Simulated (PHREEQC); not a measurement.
Part of a PHREEQC output (ion-association model, phreeqc.dat) (species under 1e-09 mol/kgw left out):

```
Initial solution 1.

-----------------------------Solution composition------------------------------

	Elements           Molality       Moles

	Cl                1.100e-04   1.100e-04
	Fe(3)             8.000e-04   8.000e-04
	Li                1.100e-04   1.100e-04
	S(6)              8.500e-03   8.500e-03

----------------------------Description of solution----------------------------

                                       pH  =   2.096      Charge balance
                                       pe  =   4.000
    Specific Conductance (µS/cm,  90°C)  = 9710
                        Density (g/cm³)  =   0.96590
                               Volume (L)  =   1.03622
                        Activity of water  =   1.000
                 Ionic strength (mol/kgw)  =   1.260e-02
                       Mass of water (kg)  =   1.000e+00
                 Total alkalinity (eq/kg)  =  -1.620e-02
                       Temperature (°C)  =  90.00
                  Electrical balance (eq)  =   3.209e-17
 Percent error, 100*(Cat-|An|)/(Cat+|An|)  =   0.00
                               Iterations  =  13
                                  Total H  = 1.110278e+02
                                  Total O  = 5.554059e+01

----------------------------Distribution of species----------------------------

                                               Log       Log       Log    mole V
   Species          Molality    Activity  Molality  Activity     Gamma  cm³/mol

   H+              8.970e-03   8.015e-03    -2.047    -2.096    -0.049      0.00
   H2O             5.551e+01   9.997e-01     1.744    -0.000     0.000     18.66
Cl            1.100e-04
   Cl-             1.098e-04   9.617e-05    -3.959    -4.017    -0.057     16.97
   FeCl+2          2.213e-07   1.332e-07    -6.655    -6.876    -0.221     (0)
Fe(3)         8.000e-04
   FeSO4+          4.213e-04   3.711e-04    -3.375    -3.431    -0.055     (0)
   FeOH+2          2.616e-04   1.574e-04    -3.582    -3.803    -0.221     (0)
   Fe(OH)2+        5.578e-05   4.921e-05    -4.254    -4.308    -0.054     (0)
   Fe+3            2.326e-05   8.446e-06    -4.633    -5.073    -0.440     (0)
   FeHSO4+2        2.260e-05   1.339e-05    -4.646    -4.873    -0.227     (0)
   Fe(SO4)2-       1.401e-05   1.230e-05    -4.853    -4.910    -0.057     (0)
   Fe2(OH)2+4      5.969e-07   7.352e-08    -6.224    -7.134    -0.910     (0)
   FeCl+2          2.213e-07   1.332e-07    -6.655    -6.876    -0.221     (0)
   Fe(OH)3         8.071e-09   8.094e-09    -8.093    -8.092     0.001     (0)
Li            1.100e-04
   Li+             1.094e-04   9.674e-05    -3.961    -4.014    -0.053     -2.70
   LiSO4-          5.896e-07   5.193e-07    -6.229    -6.285    -0.055     (0)
S(6)          8.500e-03
   HSO4-           5.981e-03   5.248e-03    -2.223    -2.280    -0.057     41.19
   SO4-2           2.046e-03   1.230e-03    -2.689    -2.910    -0.221     14.58
   FeSO4+          4.213e-04   3.711e-04    -3.375    -3.431    -0.055     (0)
   FeHSO4+2        2.260e-05   1.339e-05    -4.646    -4.873    -0.227     (0)
   Fe(SO4)2-       1.401e-05   1.230e-05    -4.853    -4.910    -0.057     (0)
   LiSO4-          5.896e-07   5.193e-07    -6.229    -6.285    -0.055     (0)

------------------------------Saturation indices-------------------------------

  Phase               SI** log IAP   log K(363 K,   1 atm)

  Fe(OH)3(a)       -3.68      1.21    4.89  Fe(OH)3
  Goethite          4.11      1.21   -2.90  FeOOH
  H2(g)           -12.46    -15.57   -3.12  H2
  H2O(g)           -0.16     -0.00    0.16  H2O
  Hematite         10.48      2.43   -8.05  Fe2O3
  O2(g)           -40.90    -44.01   -3.11  O2

**For a gas, SI = log10(fugacity). Fugacity = pressure * phi / 1 atm.
  For ideal gases, phi = 1.
```

Q: What share of the Fe does its main species hold, and what mean charge does dissolved Fe carry?

A: FeSO4+ holds 53 % of the Fe; over all its species the charge per Fe is 1.38.

This is a speciation only: nothing precipitates in the calculation. The solution is supersaturated, for example in Hematite (slow to form), Goethite (slow to form), so a real one may precipitate; this is no full list. Constants without temperature data keep their 25 °C values here. Rows of some solids may be left out of the saturation table. The pe isn't typed and stays at its default of 4, so the indices of metals, sulfur and redox gases mean little. The printed conductance leaves out ions that have no diffusion coefficient in the database. Solids whose constants lack an enthalpy keep their 25 °C log K in the table.
